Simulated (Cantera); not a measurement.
Input: 1 mol acetone, 0.074 mol NH3, 41 mol N2, 1.9 mol CO2, held at 6.53 Torr.

Method: chemical equilibrium by Gibbs-energy minimisation in Cantera with the NASA 1993 tables (ideal gas, pure condensed phases). Candidate condensed phases: C, C6H6, C7H8, C8H18, H2O; 136 gas species. The feed counts by its element totals alone. Equilibrium is a limit: real reactors are often held back by kinetics, nucleation or transport. All values below are at 950 K.

Base state: N2 0.839, CO 0.0978, H2 0.0635, CO2 0.000139, H2O 5.04e-5 (mole fractions); condensed: C(graphite).

Problem. What changes in the equilibrium state with this change: acetone replaced by C3H8?

Solution. 
```csv
species,before,after
N2,0.839,0.839
H2,0.0635,0.0839
CO,0.0978,0.0774
CO2,0.000139,8.73e-5
CH4,5.88e-6,1.03e-5
H2O,5.04e-5,5.28e-5
"C(graphite), mol",0.109,1.11
```
